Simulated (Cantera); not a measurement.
Charge: 1 mol Fe2O3, a varied amount of H2S, 1.4 mol N2, held at 38.0 mbar.

Method: chemical equilibrium by Gibbs-energy minimisation in Cantera with the NASA 1993 tables (ideal gas, pure condensed phases). Candidate condensed phases: Fe, FeO, Fe(OH)2, Fe(OH)3, FeS, FeSO4, FeS2, Fe2O3, Fe2(SO4)3, Fe3O4, H2O, H2SO4, S; 38 gas species. Metal and sulfide melt together well below either melting point, which pure phases cannot show. Mutual solubility and eutectic melting of coexisting phases are not modelled. The tables' stoichiometric FeO is somewhat more stable than real wüstite, so its field is too wide. FeO, FeS: taken at fixed stoichiometry. Rates play no part.

Stable condensed phases, one row left out:

```
T in K \ n(H2S) in mol
         0.096  0.25  0.41  0.57  0.73  0.89     1   1.2
   1300      A     B     C     D     D     D     D     D
   1275      A     B     C     D     D     D     D     D
   1250      A     B     C     D     D     D     D     D
   1200      A     E     E     E     E     E     E     E
   1175      A     E     E     E     E     E     E     E
   1150      A     E     E     E     E     E     E     E
   1125      A     E     E     E     E     E     E     E
   1100      A     E     E     E     E     E     E     E
```

A: Fe2O3 + Fe3O4; B: FeO + Fe3O4; C: FeO; D: FeO + FeS; E: FeS + Fe3O4.

Question: Give the row for 1225 K.

Answer: 0.096: Fe2O3 + Fe3O4; 0.25: FeO + FeS + Fe3O4; 0.41: FeO + FeS + Fe3O4; 0.57: FeO + FeS + Fe3O4; 0.73: FeO + FeS + Fe3O4; 0.89: FeO + FeS + Fe3O4; 1: FeO + FeS + Fe3O4; 1.2: FeO + FeS + Fe3O4.
